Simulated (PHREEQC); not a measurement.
Dissolve 1.4 mmol/kgw HF, 92 mmol/kgw (CH3)4NF and 0.04 mmol/kgw H3PO4 at 55 °C. Closed to the air; pH follows from the charge balance.

All values are PHREEQC results (ion-association model, wateq4f.dat), not measurements.

The pH is 5.25. The ionic strength is 0.0920 mol/kgw. The total alkalinity comes out as -1.44 meq/kg.

```
species   molality  activity   log γ
--------  --------  --------  ------
(CH3)4N+    0.0920    0.0703  -0.117
F-          0.0916    0.0693  -0.121
HF         0.00102   0.00104   0.009
HF2-      0.000416  0.000315  -0.121
H2PO4-     3.89e-5   3.05e-5  -0.106
H+         6.88e-6   5.65e-6  -0.086
HPO4-2     1.06e-6   3.90e-7  -0.435
H2F2       8.79e-7   8.97e-7   0.009
H3PO4      3.43e-8   3.51e-8   0.009
```

This is a speciation only: nothing precipitates in the calculation. Complexes and solids missing from the database can't appear. (CH3)4N+ isn't in the database: it is added as a free cation with an ion size of 4 Å. H3PO4, which wateq4f.dat lacks, is added to it with the constant of phreeqc.dat. Constants without temperature data keep their 25 °C values here.
